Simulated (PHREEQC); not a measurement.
Solution (25 °C): 0.24 mol MgSO4, 0.0054 mol SrCl2 and 1 mol LiCl per kg of water. Closed to the air; pH follows from the charge balance.

The numbers come from PHREEQC with the ion-association model, phreeqc.dat.

The ionic strength comes out as 1.49 mol/kgw. What activity coefficients do Li+, LiSO4-, SO4-2, Cl-, Mg+2 get?

Li+ 0.66, LiSO4- 0.62, SO4-2 0.13, Cl- 0.59, Mg+2 0.33.

This is a speciation only: nothing precipitates in the calculation. Examples of supersaturated solids here: Celestite. Others may be too. The ionic strength is past about 0.7 mol/kgw, beyond the range of this activity model, so the values are rough.
